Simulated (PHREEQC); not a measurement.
Na2SO4 is added in steps, without added water, to 1 kg of water holding 0.0074 mol/kgw NH3, 5.1e-05 mol/kgw H4SiO4 and 0.00058 mol/kgw CO2, at 25 °C. Oxygen is held at 0.21 atm. The system is closed to CO2. The run lets SiO2(a) precipitate or redissolve, and no other solid.

Base run: PHREEQC, ion-association model, phreeqc.dat. Each further column changes one thing. The table gives pH.

| Na2SO4 added (mol) | base | temperature from 25 to 55 °C | temperature from 25 to 10 °C | NH3 from 0.0074 to 0.0148 mol/kgw | no solid may form |
|---|---|---|---|---|---|
| 0 | 10.08 | 9.32 | 10.53 | 10.33 | 10.08 |
| 0.0015 | 10.09 | 9.33 | 10.54 | 10.34 | 10.09 |
| 0.002625 | 10.10 | 9.33 | 10.55 | 10.35 | 10.10 |
| 0.004125 | 10.10 | 9.33 | 10.55 | 10.35 | 10.10 |
| 0.005625 | 10.11 | 9.34 | 10.56 | 10.36 | 10.11 |
| 0.00675 | 10.11 | 9.34 | 10.56 | 10.36 | 10.11 |
| 0.00825 | 10.11 | 9.34 | 10.57 | 10.37 | 10.11 |
| 0.009375 | 10.12 | 9.34 | 10.57 | 10.37 | 10.12 |
| 0.01087 | 10.12 | 9.34 | 10.58 | 10.37 | 10.12 |
| 0.01238 | 10.12 | 9.34 | 10.58 | 10.38 | 10.12 |
| 0.0135 | 10.12 | 9.35 | 10.58 | 10.38 | 10.12 |
| 0.015 | 10.13 | 9.35 | 10.59 | 10.38 | 10.13 |

 At this temperature some constants are extrapolated from 25 °C, and those without enthalpy data are left unchanged.
